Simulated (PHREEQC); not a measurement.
Predominance of Mn at 25 °C: total Mn 5e-05 mol/kgw, C(4) 0.00013, F 0.042, in an inert sodium salt; pH is set by adding NaOH or an inert acid, and the ionic strength runs from 0.22 to 0.37 mol/kgw over the map. No CO2 enters from the air. The second axis is pe, inside the stability field of water, with full redox equilibrium; C(-4) is shut off. Only these solids could form: Rhodochrosite, Pyrochroite, Pyrolusite, Manganite, Hausmannite, Bixbyite.  Each point names the form that holds most of the Mn.

Equilibrium calculation in PHREEQC: ion-association model, wateq4f.dat.

**Question.** Which form predominates at each of these points? (1) pH 8, pe 11 (Eh 0.65 V); (2) pH 13, pe -7 (Eh -0.41 V); (3) pH 12, pe 0.5 (Eh 0.03 V); (4) pH 4, pe 6.5 (Eh 0.38 V); (5) pH 12, pe 6.5 (Eh 0.38 V).

**Answer.** (1) Pyrolusite (solid); (2) Pyrochroite (solid); (3) Hausmannite (solid); (4) Mn+2; (5) Pyrolusite (solid).

Phases and species missing from the database can't appear, and slow reactions may keep a real system off this map.
